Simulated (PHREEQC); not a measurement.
Part of a PHREEQC output (ion-association model, phreeqc.dat) (species under 1e-09 mol/kgw left out):

```
Initial solution 1.

-----------------------------Solution composition------------------------------

	Elements           Molality       Moles

	Ca                3.246e-03   3.246e-03
	Cl                1.107e-03   1.107e-03
	K                 1.654e-03   1.654e-03
	Li                3.144e-06   3.144e-06
	Mg                5.434e-04   5.434e-04
	Na                1.062e-03   1.062e-03
	O(0)              3.340e-05   3.340e-05
	S(6)              6.272e-03   6.272e-03
	Zn                1.715e-05   1.715e-05

----------------------------Description of solution----------------------------

                                       pH  =   3.070
                                       pe  =  10.000
    Specific Conductance (µS/cm,  20°C)  = 1340
                        Density (g/cm³)  =   0.99901
                               Volume (L)  =   1.00187
                        Activity of water  =   1.000
                 Ionic strength (mol/kgw)  =   1.839e-02
                       Mass of water (kg)  =   1.000e+00
                 Total alkalinity (eq/kg)  =  -1.213e-03
                       Temperature (°C)  =  20.00
                  Electrical balance (eq)  =  -2.106e-03
 Percent error, 100*(Cat-|An|)/(Cat+|An|)  = -10.07
                               Iterations  =   4
                                  Total H  = 1.110136e+02
                                  Total O  = 5.553134e+01

---------------------------------Redox couples---------------------------------

	Redox couple             pe  Eh (volts)

	O(-2)/O(0)          17.6775      1.0282

----------------------------Distribution of species----------------------------

                                               Log       Log       Log    mole V
   Species          Molality    Activity  Molality  Activity     Gamma  cm³/mol

   H+              9.528e-04   8.511e-04    -3.021    -3.070    -0.049      0.00
   H2O             5.551e+01   9.998e-01     1.744    -0.000     0.000     18.05
Ca            3.246e-03
   Ca+2            2.479e-03   1.489e-03    -2.606    -2.827    -0.221    -17.91
   CaSO4           7.629e-04   7.661e-04    -3.118    -3.116     0.002      7.30
   CaHSO4+         4.569e-06   4.002e-06    -5.340    -5.398    -0.058     (0)
Cl            1.107e-03
   Cl-             1.107e-03   9.666e-04    -2.956    -3.015    -0.059     18.00
   ZnCl+           1.711e-08   1.496e-08    -7.767    -7.825    -0.058    -19.17
K             1.654e-03
   K+              1.622e-03   1.416e-03    -2.790    -2.849    -0.059      8.92
   KSO4-           3.109e-05   2.738e-05    -4.507    -4.563    -0.055     34.06
Li            3.144e-06
   Li+             3.104e-06   2.740e-06    -5.508    -5.562    -0.054     -1.17
   LiSO4-          4.092e-08   3.596e-08    -7.388    -7.444    -0.056     (0)
Mg            5.434e-04
   Mg+2            3.956e-04   2.401e-04    -3.403    -3.620    -0.217    -21.34
   MgSO4           1.478e-04   1.485e-04    -3.830    -3.828     0.002      5.63
Na            1.062e-03
   Na+             1.047e-03   9.192e-04    -2.980    -3.037    -0.057     -1.61
   NaSO4-          1.523e-05   1.341e-05    -4.817    -4.873    -0.055     14.76
O(0)          3.340e-05
   O2              1.670e-05   1.677e-05    -4.777    -4.775     0.002     29.98
S(6)          6.272e-03
   SO4-2           5.050e-03   3.007e-03    -2.297    -2.522    -0.225     14.17
   CaSO4           7.629e-04   7.661e-04    -3.118    -3.116     0.002      7.30
   HSO4-           2.553e-04   2.236e-04    -3.593    -3.651    -0.058     40.00
   MgSO4           1.478e-04   1.485e-04    -3.830    -3.828     0.002      5.63
   KSO4-           3.109e-05   2.738e-05    -4.507    -4.563    -0.055     34.06
   NaSO4-          1.523e-05   1.341e-05    -4.817    -4.873    -0.055     14.76
   ZnSO4           4.856e-06   4.876e-06    -5.314    -5.312     0.002     22.58
   CaHSO4+         4.569e-06   4.002e-06    -5.340    -5.398    -0.058     (0)
   Zn(SO4)2-2      2.107e-07   1.239e-07    -6.676    -6.907    -0.230    -17.13
   LiSO4-          4.092e-08   3.596e-08    -7.388    -7.444    -0.056     (0)
Zn            1.715e-05
   Zn+2            1.206e-05   7.195e-06    -4.918    -5.143    -0.224    -24.72
   ZnSO4           4.856e-06   4.876e-06    -5.314    -5.312     0.002     22.58
   Zn(SO4)2-2      2.107e-07   1.239e-07    -6.676    -6.907    -0.230    -17.13
   ZnCl+           1.711e-08   1.496e-08    -7.767    -7.825    -0.058    -19.17

------------------------------Saturation indices-------------------------------

  Phase               SI** log IAP   log K(293 K,   1 atm)

  Gypsum           -0.77     -5.35   -4.58  CaSO4:2H2O
  H2(g)           -26.18    -29.27   -3.09  H2
  H2O(g)           -1.63     -0.00    1.63  H2O
  Halite           -7.62     -6.05    1.57  NaCl
  O2(g)            -1.92     -4.78   -2.85  O2
  Sylvite          -6.74     -5.86    0.87  KCl
  Zn(OH)2(e)      -10.50      1.00   11.50  Zn(OH)2

**For a gas, SI = log10(fugacity). Fugacity = pressure * phi / 1 atm.
  For ideal gases, phi = 1.
```

Q: What share of the Li does its main species hold, and what mean charge does dissolved Li carry?

A: Li+ holds 99 % of the Li; over all its species the charge per Li is 0.97.

No solid was allowed to form. Species that the database lacks are ignored. Rows of some solids may be left out of the saturation table.
